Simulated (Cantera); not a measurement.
Input (Python, Cantera) and output of one run.

```python
import numpy as np
import cantera as ct

gas_names = """
    HI H PbI2 I2 Pb
""".split()
cond_names = """
    Pb(cr) Pb(L) PbI2(s) PbI2(L)
""".split()


# ... load() reads the species with a 1 bar reference pressure and builds the phases ...
species = {s.name: s for s in load("nasa_gas.yaml", gas_names) + load("nasa_condensed.yaml", cond_names)}
# Each term lists the table entries of one substance; the one whose range holds T is used.
reactions = {
    '2 HI(g) + Pb = 2 H(g) + PbI2(g)':
        [(-2, ['HI']), (-1, ['Pb(cr)', 'Pb(L)']), (2, ['H']), (1, ['PbI2'])],
    'I2(g) + Pb(g) = PbI2':
        [(-1, ['I2']), (-1, ['Pb']), (1, ['PbI2(s)', 'PbI2(L)'])],
}


def pick(names, T):
    return next(species[n] for n in names if species[n].thermo.min_temp <= T <= species[n].thermo.max_temp)


results = []
for label, terms in reactions.items():
    print(label)
    print("     T/K   dH/kJ  dS/(J/K)   dG/kJ   log10 K")
    for T in [398, 423, 448, 473, 498, 523, 548, 573, 598, 623, 648]:
        used = [(nu, pick(names, T)) for nu, names in terms]
        dH = sum(nu * s.thermo.h(T) for nu, s in used) / 1e6
        dS = sum(nu * s.thermo.s(T) for nu, s in used) / 1e3
        dG = dH - T * dS / 1e3
        logK = -dG * 1e6 / (ct.gas_constant * T * np.log(10))
        results.append((label, T, dH, dS, dG, logK, [s.name for _, s in used]))
        print(f"{T:8g} {dH:8.1f} {dS:8.1f} {dG:8.1f} {logK:8.2f}")
```

Result:

```
2 HI(g) + Pb = 2 H(g) + PbI2(g)
     T/K   dH/kJ  dS/(J/K)   dG/kJ   log10 K
     398    381.5    115.0    335.7   -44.06
     423    381.8    115.8    332.8   -41.10
     448    382.1    116.5    329.9   -38.47
     473    382.4    117.1    327.0   -36.11
     498    382.7    117.7    324.1   -33.99
     523    383.0    118.3    321.1   -32.07
     548    383.2    118.7    318.1   -30.32
     573    383.5    119.2    315.2   -28.73
     598    383.7    119.6    312.2   -27.27
     623    379.1    111.9    309.4   -25.94
     648    379.3    112.2    306.6   -24.71
I2(g) + Pb(g) = PbI2
     T/K   dH/kJ  dS/(J/K)   dG/kJ   log10 K
     398   -431.0   -255.3   -329.4    43.22
     423   -430.5   -254.1   -323.0    39.88
     448   -429.9   -252.9   -316.7    36.92
     473   -429.4   -251.7   -310.3    34.27
     498   -428.8   -250.6   -304.1    31.89
     523   -428.3   -249.5   -297.8    29.74
     548   -427.7   -248.4   -291.6    27.79
     573   -427.1   -247.3   -285.4    26.02
     598   -426.5   -246.3   -279.2    24.39
     623   -425.9   -245.2   -273.1    22.90
     648   -425.2   -244.2   -267.0    21.52
```

Cantera with NASA thermochemical tables; ideal gases at 1 bar, condensed phases pure. Condensed species are held in their standard states even where they would react or evaporate.
